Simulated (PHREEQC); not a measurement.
A solution holds 0.002 mol/kgw Cu(BF4)2, 0.14 mol/kgw HCl and 0.00016 mol/kgw FeCl3, at 25 °C and 50 atm. Closed to the air; pH follows from the charge balance.

Computed with PHREEQC (ion-association model, phreeqc.dat).

**Question.** Give the saturation index SI = log(IAP/K) of Goethite (FeOOH), Hematite (Fe2O3), before anything precipitates. Which could form?

**Answer.** Goethite -2.52; Hematite -3.04. All of them are undersaturated. (pH 0.95.)

Under pressure, the constants of complexes without a molar volume in the database are unreliable. Real BF4- forms and hydrolyses slowly; the run takes it at equilibrium. Fluoro complexes past AlF4- and FeF3 are missing from the database.
